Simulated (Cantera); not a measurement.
Cantera run:

```python
import numpy as np
import cantera as ct

gas_names = """
    C CN CO CO2 C2 CCN CNC C2N2 C2O C3 C3O2 C4 C4N2 C5 N NCO NO NO2 NO3 N2 N2O O O2 O3 Si SiC SiC2 SiN
    SiO SiO2 Si2 Si2C Si2N Si3
""".split()
cond_names = """
    C(gr) Si(cr) Si(L) SiC(b) SiO2(Lqz) SiO2(hqz) SiO2(L) Si2N2O(s) Si3N4(a)
""".split()


# ... load() reads the species with a 1 bar reference pressure and builds the phases ...
atoms = {
    'SiC': {'Si': 1, 'C': 1},
    'CO2': {'C': 1, 'O': 2},
    'N2': {'N': 2},
}
top_T = {'C(gr)': 4500, 'SiC(b)': 3050, 'Si2N2O(s)': 2100, 'Si3N4(a)': 2400}  # K; cautious upper limits of use, not melting points


# ... equilibrate(T, P, feed) seeds the gas with the atoms and calls Mixture.equilibrate('TP', solver="vcs", rtol=1e-11, max_steps=5000) ...
results = []
feed = {'SiC': 1, 'CO2': 0.02, 'N2': 190}  # mol
P = 2.5  # Pa
for T in [1225, 1275, 1325, 1375, 1425, 1475, 1525, 1575, 1625, 1675]:
    mix = equilibrate(T, P, feed)
    results.append((T, P, feed, dict(zip(mix.species_names, mix.species_moles))))
    x = sorted(zip(gas.X, gas.species_names), reverse=True)
    print(f"T = {T:g} K  P = {P:g} Pa  gas = {mix.phase_moles(0):.4g} mol")
    print("   x: " + "  ".join(f"{s} {v:.3e}" for v, s in x if v > 0.001))
    print("   condensed (mol): " + ("  ".join(f"{mix.phase(i).name} {mix.phase_moles(i):.4g}"
          for i in range(1, mix.n_phases) if mix.phase_moles(i) > 1e-12) or "none"))
```

Result:

```
T = 1225 K  P = 2.5 Pa  gas = 190 mol
   x: N2 9.998e-01
   condensed (mol): SiC(b) 0.9868  Si2N2O(s) 0.006384
T = 1275 K  P = 2.5 Pa  gas = 190 mol
   x: N2 9.998e-01
   condensed (mol): SiC(b) 0.9877  Si2N2O(s) 0.004507
T = 1325 K  P = 2.5 Pa  gas = 190 mol
   x: N2 9.998e-01
   condensed (mol): SiC(b) 0.99
T = 1375 K  P = 2.5 Pa  gas = 190 mol
   x: N2 9.998e-01
   condensed (mol): SiC(b) 0.9899
T = 1425 K  P = 2.5 Pa  gas = 190 mol
   x: N2 9.998e-01
   condensed (mol): SiC(b) 0.9895
T = 1475 K  P = 2.5 Pa  gas = 190 mol
   x: N2 9.998e-01
   condensed (mol): SiC(b) 0.9882
T = 1525 K  P = 2.5 Pa  gas = 190 mol
   x: N2 9.997e-01
   condensed (mol): SiC(b) 0.9852
T = 1575 K  P = 2.5 Pa  gas = 190.1 mol
   x: N2 9.997e-01
   condensed (mol): SiC(b) 0.9815
T = 1625 K  P = 2.5 Pa  gas = 190.1 mol
   x: N2 9.997e-01
   condensed (mol): SiC(b) 0.98
T = 1675 K  P = 2.5 Pa  gas = 190.1 mol
   x: N2 9.996e-01
   condensed (mol): C(gr) 0.02461  SiC(b) 0.9546
```

Cantera equilibrium calculation (NASA polynomials, part measured and part estimated; ideal gas, pure solids and liquids). N2 is the only nitrogen source here; it is nearly inert below about 1500 K, so the nitride shown seldom forms there in practice. Mutual solubility and eutectic melting of coexisting phases are not modelled.
